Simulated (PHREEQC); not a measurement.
PHREEQC input (ion-association model, phreeqc.dat):

```
SOLUTION 1
  temp 20
  pressure 10
  units mmol/kgw
  pH 7 charge
  Cl 22
  Pb 11
  N(5) 38.21
  K 0.21
  Cu(2) 19
  C(4) 1 CO2(g) -1
END
```

Output:

```
Initial solution 1.

-----------------------------Solution composition------------------------------

	Elements           Molality       Moles

	C(4)              3.925e-03   3.925e-03  Equilibrium with CO2(g)
	Cl                2.200e-02   2.200e-02
	Cu(2)             1.900e-02   1.900e-02
	K                 2.100e-04   2.100e-04
	N(5)              3.821e-02   3.821e-02
	Pb                1.100e-02   1.100e-02

----------------------------Description of solution----------------------------

                                       pH  =   3.948      Charge balance
                                       pe  =   4.000
    Specific Conductance (µS/cm,  20°C)  = 5106
                        Density (g/cm³)  =   1.00444
                               Volume (L)  =   1.00237
                        Activity of water  =   0.998
                 Ionic strength (mol/kgw)  =   8.226e-02
                       Mass of water (kg)  =   1.000e+00
                 Total alkalinity (eq/kg)  =   1.328e-13
                       Total CO2 (mol/kg)  =   3.925e-03
                       Temperature (°C)  =  20.00
                           Pressure (atm)  = 10.00
                  Electrical balance (eq)  =   1.591e-12
 Percent error, 100*(Cat-|An|)/(Cat+|An|)  =   0.00
                               Iterations  =  10
                                  Total H  = 1.110127e+02
                                  Total O  = 5.562883e+01

----------------------------Distribution of species----------------------------

                                               Log       Log       Log    mole V
   Species          Molality    Activity  Molality  Activity     Gamma  cm³/mol

   H+              1.352e-04   1.128e-04    -3.869    -3.948    -0.079      0.00
   OH-             7.851e-11   6.107e-11   -10.105   -10.214    -0.109     -3.96
   H2O             5.551e+01   9.985e-01     1.744    -0.001     0.000     18.04
C(4)          3.925e-03
   CO2             3.792e-03   3.865e-03    -2.421    -2.413     0.008     34.18
   CuHCO3+         7.165e-05   5.689e-05    -4.145    -4.245    -0.100     (0)
   PbHCO3+         4.222e-05   3.352e-05    -4.374    -4.475    -0.100     (0)
   HCO3-           1.789e-05   1.434e-05    -4.747    -4.843    -0.096     24.71
   PbCO3           2.686e-07   2.737e-07    -6.571    -6.563     0.008     (0)
   (CO2)2          2.270e-07   2.313e-07    -6.644    -6.636     0.008     68.37
   CuCO3           2.232e-07   2.275e-07    -6.651    -6.643     0.008     (0)
   CO3-2           1.312e-11   5.411e-12   -10.882   -11.267    -0.385     -4.67
   Pb(CO3)2-2      9.345e-15   3.713e-15   -14.029   -14.430    -0.401     (0)
   Cu(CO3)2-2      3.893e-15   1.547e-15   -14.410   -14.811    -0.401     (0)
Cl            2.200e-02
   Cl-             1.960e-02   1.533e-02    -1.708    -1.814    -0.107     18.14
   PbCl+           1.984e-03   1.575e-03    -2.702    -2.803    -0.100      7.92
   CuCl+           3.235e-04   2.538e-04    -3.490    -3.595    -0.105      2.28
   PbCl2           4.117e-05   4.196e-05    -4.385    -4.377     0.008     34.52
   CuCl2           1.938e-06   1.975e-06    -5.713    -5.704     0.008     24.79
   PbCl3-          6.208e-07   4.929e-07    -6.207    -6.307    -0.100     65.45
   PbCl4-2         8.697e-09   3.456e-09    -8.061    -8.461    -0.401    101.26
   CuCl3-          1.272e-10   9.979e-11    -9.896   -10.001    -0.105     (0)
   CuCl4-2         1.703e-14   6.864e-15   -13.769   -14.163    -0.395     (0)
Cu(2)         1.900e-02
   Cu+2            1.860e-02   7.919e-03    -1.730    -2.101    -0.371    -25.90
   CuCl+           3.235e-04   2.538e-04    -3.490    -3.595    -0.105      2.28
   CuHCO3+         7.165e-05   5.689e-05    -4.145    -4.245    -0.100     (0)
   CuCl2           1.938e-06   1.975e-06    -5.713    -5.704     0.008     24.79
   CuOH+           8.905e-07   6.986e-07    -6.050    -6.156    -0.105     (0)
   Cu2(OH)2+2      3.244e-07   1.289e-07    -6.489    -6.890    -0.401     (0)
   CuCO3           2.232e-07   2.275e-07    -6.651    -6.643     0.008     (0)
   Cu(OH)2         1.276e-08   1.300e-08    -7.894    -7.886     0.008     (0)
   CuCl3-          1.272e-10   9.979e-11    -9.896   -10.001    -0.105     (0)
   CuCl4-2         1.703e-14   6.864e-15   -13.769   -14.163    -0.395     (0)
   Cu(CO3)2-2      3.893e-15   1.547e-15   -14.410   -14.811    -0.401     (0)
   Cu(OH)3-        8.790e-18   6.979e-18   -17.056   -17.156    -0.100     (0)
   Cu(OH)4-2       3.122e-26   1.240e-26   -25.506   -25.906    -0.401     (0)
H(0)          1.841e-19
   H2              9.207e-20   9.383e-20   -19.036   -19.028     0.008     28.61
K             2.100e-04
   K+              2.100e-04   1.638e-04    -3.678    -3.786    -0.108      9.07
N(5)          3.821e-02
   NO3-            3.666e-02   2.825e-02    -1.436    -1.549    -0.113     29.21
   PbNO3+          1.552e-03   1.232e-03    -2.809    -2.909    -0.100     (0)
O(0)          0.000e+00
   O2              0.000e+00   0.000e+00   -55.984   -55.975     0.008     29.97
Pb            1.100e-02
   Pb+2            7.379e-03   2.932e-03    -2.132    -2.533    -0.401    -14.81
   PbCl+           1.984e-03   1.575e-03    -2.702    -2.803    -0.100      7.92
   PbNO3+          1.552e-03   1.232e-03    -2.809    -2.909    -0.100     (0)
   PbHCO3+         4.222e-05   3.352e-05    -4.374    -4.475    -0.100     (0)
   PbCl2           4.117e-05   4.196e-05    -4.385    -4.377     0.008     34.52
   PbOH+           6.379e-07   5.065e-07    -6.195    -6.295    -0.100     (0)
   PbCl3-          6.208e-07   4.929e-07    -6.207    -6.307    -0.100     65.45
   PbCO3           2.686e-07   2.737e-07    -6.571    -6.563     0.008     (0)
   Pb2OH+3         2.637e-07   3.306e-08    -6.579    -7.481    -0.902     (0)
   PbCl4-2         8.697e-09   3.456e-09    -8.061    -8.461    -0.401    101.26
   Pb(OH)2         1.722e-12   1.755e-12   -11.764   -11.756     0.008     (0)
   Pb(CO3)2-2      9.345e-15   3.713e-15   -14.029   -14.430    -0.401     (0)
   Pb3(OH)4+2      2.415e-16   9.597e-17   -15.617   -16.018    -0.401     (0)
   Pb(OH)3-        2.261e-19   1.795e-19   -18.646   -18.746    -0.100     (0)
   Pb(OH)4-2       9.219e-27   3.663e-27   -26.035   -26.436    -0.401     (0)

------------------------------Saturation indices-------------------------------

  Phase               SI** log IAP   log K(293 K,  10 atm)

  Cerussite        -0.61    -13.80  -13.19  PbCO3
  CO2(g)           -1.00     -2.41   -1.41  CO2	 Pressure   0.1 atm, phi 0.999
  H2(g)           -15.93    -19.03   -3.09  H2
  H2O(g)           -1.63     -0.00    1.63  H2O
  O2(g)           -53.12    -55.98   -2.86  O2
  Pb(OH)2          -2.96      5.36    8.32  Pb(OH)2
  Sylvite          -6.48     -5.60    0.88  KCl

**For a gas, SI = log10(fugacity). Fugacity = pressure * phi / 1 atm.
  For ideal gases, phi = 1.
```

No solid was allowed to form. Species that the database lacks are ignored. Rows of some solids may be left out of the saturation table. The pe isn't typed and stays at its default of 4, so the indices of metals, sulfur and redox gases mean little. The printed conductance leaves out ions that have no diffusion coefficient in the database.
